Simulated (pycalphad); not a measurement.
Computed with pycalphad from the COST 507 light-alloy database (1999), at 1 atm. These are 1990s assessments: newer ones move some temperatures and phases. Kinetics are ignored, which matters at the lower temperatures.

Question: Which phases does C-44 at.% Ti hold at 2934 °C, with what compositions and amounts?

Answer: LIQUID with 41.7 at.% Ti and FCC_A1 with 52.4 at.% Ti. The lever rule gives (44 − 41.7)/(52.4 − 41.7) = 0.21 of FCC_A1 and 0.79 of LIQUID.

Question: Which phases does C-29 at.% Ti hold at 927 °C, with what compositions and amounts?

Answer: GRAPHITE with none at.% Ti and FCC_A1 with 50.8 at.% Ti. The lever rule gives (29 − 0.0)/(50.8 − 0.0) = 0.57 of FCC_A1 and 0.43 of GRAPHITE.

Question: Which phases does C-81 at.% Ti hold at 1860 °C, with what compositions and amounts?

Answer: FCC_A1 with 68.6 at.% Ti and LIQUID with 94.5 at.% Ti. The lever rule gives (81 − 68.6)/(94.5 − 68.6) = 0.48 of LIQUID and 0.52 of FCC_A1.

Question: Which phases does C-93 at.% Ti hold at 1067 °C, with what compositions and amounts?

Answer: FCC_A1 with 66.0 at.% Ti and BCC_A2 with 99.29 at.% Ti. The lever rule gives (93 − 66.0)/(99.3 − 66.0) = 0.81 of BCC_A2 and 0.19 of FCC_A1.

FCC_A1 is fcc; BCC_A2 is bcc. An entry "none" or "no" means that the model of the phase leaves that element out. The fcc model also describes the rock-salt carbide or nitride (TiC, TiN, HfC).
